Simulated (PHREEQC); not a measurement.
A solution holds 0.0074 mol/kgw BaCl2, 0.00036 mol/kgw Na2SO4 and 0.048 mol/kgw NaCl, at 75 °C. Closed to the air; pH follows from the charge balance.

Equilibrium calculation in PHREEQC: ion-association model, phreeqc.dat.

No solid was allowed to form.

Q: Estimate the specific conductance, density.

A: specific conductance 15900 µS/cm; density 0.978 g/cm³.

Q: In which forms is Ba present?

A: Ba+2 98 %, BaSO4 1.5 % of the Ba.

Examples of supersaturated solids here: Barite. Others may be too. Away from 25 °C the constants follow the database's enthalpies or fits; those with neither stay at their 25 °C values.
